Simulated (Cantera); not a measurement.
What does this Cantera script print?

```python
import numpy as np
import cantera as ct

gas = ct.Solution("gri30.yaml")
gas.TPX = 750, 23000, {'CH4': 1, 'H2': 0.55, 'O2': 2.27, 'N2': 17.7}
inlet = ct.Reservoir(gas, clone=True)
gas.equilibrate("HP")  # start burning
reactor = ct.IdealGasConstPressureReactor(gas, energy="on", clone=False)
exhaust = ct.Reservoir(gas, clone=True)
tau = [0.039, 0.021, 0.011, 0.006, 0.0032, 0.0017, 0.00092, 0.00049, 0.00026, 0.00014, 7.5e-05, 4e-05][0]
for a, b in ((inlet, reactor), (reactor, exhaust)):
    ct.MassFlowController(a, b, mdot=lambda t: reactor.mass / tau)
net = ct.ReactorNet([reactor])
show = ['CH4', 'H2', 'O2', 'H2O2', 'CH2O', 'H']

rows = []
print(f"{'tau/s':>10s}{'T/K':>9s}" + "".join(f"{s:>11s}" for s in show))
for tau in [0.039, 0.021, 0.011, 0.006, 0.0032, 0.0017, 0.00092, 0.00049, 0.00026, 0.00014, 7.5e-05, 4e-05]:
    net.initial_time = 0.0
    net.advance(30 * tau)
    before = gas.X
    net.advance(40 * tau)
    drift = np.max(np.abs(gas.X - before) / (gas.X + 1e-9))
    rows.append([gas.T, *gas[show].X, drift])
    print(f"{tau:10.3e}{gas.T:9.1f}" + "".join(f"{x:11.3e}" for x in gas[show].X))
```

Output:

```
     tau/s      T/K        CH4         H2         O2       H2O2       CH2O          H
 3.900e-02   1777.1  1.593e-05  7.634e-03  8.071e-03  5.147e-08  1.655e-06  3.684e-03
 2.100e-02   1745.2  2.502e-05  8.711e-03  9.245e-03  6.717e-08  2.427e-06  5.009e-03
 1.100e-02   1708.8  4.140e-05  9.825e-03  1.054e-02  8.829e-08  3.738e-06  6.684e-03
 6.000e-03   1672.6  6.876e-05  1.081e-02  1.184e-02  1.129e-07  5.809e-06  8.434e-03
 3.200e-03   1634.1  1.215e-04  1.172e-02  1.333e-02  1.429e-07  9.596e-06  1.022e-02
 1.700e-03   1595.4  2.281e-04  1.256e-02  1.519e-02  1.761e-07  1.686e-05  1.162e-02
 9.200e-04   1557.1  4.565e-04  1.347e-02  1.783e-02  2.085e-07  3.157e-05  1.200e-02
 4.900e-04   1508.7  1.136e-03  1.545e-02  2.304e-02  2.348e-07  7.146e-05  1.027e-02
 2.600e-04    750.0  4.647e-02  2.556e-02  1.055e-01  1.555e-18  6.403e-18  2.826e-15
 1.400e-04    750.0  4.647e-02  2.556e-02  1.055e-01  4.315e-19  1.408e-18  2.316e-15
 7.500e-05    750.0  4.647e-02  2.556e-02  1.055e-01  1.179e-19  3.838e-19  1.762e-15
 4.000e-05    750.0  4.647e-02  2.556e-02  1.055e-01  3.590e-20  1.165e-19  1.244e-15
```

Model: GRI-Mech 3.0 (53 species, 325 reactions), integrated in Cantera.
